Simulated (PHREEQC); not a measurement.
PHREEQC input (ion-association model, wateq4f.dat):

```
SOLUTION 1
  temp 25
  units mmol/kgw
  pH 7 charge
  B 30
  F 36
  Cu(2) 4.5
  S(6) 25
END
```

Output:

```
Initial solution 1.

-----------------------------Solution composition------------------------------

	Elements           Molality       Moles

	B                 3.000e-02   3.000e-02
	Cu(2)             4.500e-03   4.500e-03
	F                 3.600e-02   3.600e-02
	S(6)              2.500e-02   2.500e-02

----------------------------Description of solution----------------------------

                                       pH  =   1.528      Charge balance
                                       pe  =   4.000
                        Activity of water  =   0.998
                 Ionic strength (mol/kgw)  =   5.365e-02
                       Mass of water (kg)  =   1.000e+00
                 Total alkalinity (eq/kg)  =  -7.700e-02
                       Temperature (°C)  =  25.00
                  Electrical balance (eq)  =   8.125e-15
 Percent error, 100*(Cat-|An|)/(Cat+|An|)  =   0.00
                               Iterations  =   9
                                  Total H  = 1.111320e+02
                                  Total O  = 5.567248e+01

----------------------------Distribution of species----------------------------

                                               Log       Log       Log    mole V
   Species          Molality    Activity  Molality  Activity     Gamma  cm³/mol

   H+              3.484e-02   2.965e-02    -1.458    -1.528    -0.070      0.00
   OH-             4.179e-13   3.371e-13   -12.379   -12.472    -0.093     (0)
   H2O             5.551e+01   9.984e-01     1.744    -0.001     0.000     18.07
B             3.000e-02
   H3BO3           2.168e-02   2.195e-02    -1.664    -1.659     0.005     (0)
   BF4-            7.354e-03   5.851e-03    -2.134    -2.233    -0.099     (0)
   BF3OH-          7.110e-04   5.657e-04    -3.148    -3.247    -0.099     (0)
   BF2(OH)2-       2.554e-04   2.032e-04    -3.593    -3.692    -0.099     (0)
   BF(OH)3-        9.389e-07   7.470e-07    -6.027    -6.127    -0.099     (0)
   H2BO3-          5.354e-10   4.260e-10    -9.271    -9.371    -0.099     (0)
Cu(2)         4.500e-03
   Cu+2            3.224e-03   1.527e-03    -2.492    -2.816    -0.324     (0)
   CuSO4           1.273e-03   1.289e-03    -2.895    -2.890     0.005     (0)
   CuF+            2.908e-06   2.376e-06    -5.536    -5.624    -0.088     (0)
   CuOH+           6.336e-10   5.144e-10    -9.198    -9.289    -0.091     (0)
   Cu2(OH)2+2      2.597e-13   1.158e-13   -12.586   -12.936    -0.351     (0)
   Cu(OH)2         3.574e-14   3.619e-14   -13.447   -13.441     0.005     (0)
   Cu(OH)3-        8.987e-26   7.343e-26   -25.046   -25.134    -0.088     (0)
   Cu(OH)4-2       1.107e-36   4.934e-37   -35.956   -36.307    -0.351     (0)
F             3.600e-02
   BF4-            7.354e-03   5.851e-03    -2.134    -2.233    -0.099     (0)
   HF              3.755e-03   3.801e-03    -2.425    -2.420     0.005     (0)
   BF3OH-          7.110e-04   5.657e-04    -3.148    -3.247    -0.099     (0)
   BF2(OH)2-       2.554e-04   2.032e-04    -3.593    -3.692    -0.099     (0)
   F-              1.060e-04   8.550e-05    -3.975    -4.068    -0.093     (0)
   H2F2            3.719e-05   3.766e-05    -4.430    -4.424     0.005     (0)
   CuF+            2.908e-06   2.376e-06    -5.536    -5.624    -0.088     (0)
   HF2-            1.546e-06   1.247e-06    -5.811    -5.904    -0.093     (0)
   BF(OH)3-        9.389e-07   7.470e-07    -6.027    -6.127    -0.099     (0)
H(0)          1.229e-14
   H2              6.146e-15   6.222e-15   -14.211   -14.206     0.005     (0)
O(0)          0.000e+00
   O2              0.000e+00   0.000e+00   -63.975   -63.969     0.005     (0)
S(6)          2.500e-02
   HSO4-           1.459e-02   1.191e-02    -1.836    -1.924    -0.088     (0)
   SO4-2           9.136e-03   4.133e-03    -2.039    -2.384    -0.344     (0)
   CuSO4           1.273e-03   1.289e-03    -2.895    -2.890     0.005     (0)

------------------------------Saturation indices-------------------------------

  Phase               SI** log IAP   log K(298 K,   1 atm)

  Antlerite       -13.01     -4.72    8.29  Cu3(OH)4SO4
  Brochantite     -19.82     -4.48   15.34  Cu4(OH)6SO4
  Chalcanthite     -2.56     -5.20   -2.64  CuSO4:5H2O
  Cu(OH)2          -8.40      0.24    8.64  Cu(OH)2
  CuF2            -10.33    -10.95   -0.62  CuF2
  CuF2:2H2O        -6.40    -10.95   -4.55  CuF2:2H2O
  CuOCuSO4        -16.49     -4.96   11.53  CuO:CuSO4
  CuSO4            -8.21     -5.20    3.01  CuSO4
  H2(g)           -11.06    -14.21   -3.15  H2
  H2O(g)           -1.51     -0.00    1.51  H2O
  Langite         -21.27     -4.48   16.79  Cu4(OH)6SO4:H2O
  O2(g)           -61.08    -63.97   -2.89  O2
  Tenorite         -7.38      0.24    7.62  CuO

**For a gas, SI = log10(fugacity). Fugacity = pressure * phi / 1 atm.
  For ideal gases, phi = 1.
```

No solid was allowed to form. Real BF4- forms and hydrolyses slowly; the run takes it at equilibrium. Rows of some solids may be left out of the saturation table. The pe isn't typed and stays at its default of 4, so the indices of metals, sulfur and redox gases mean little.
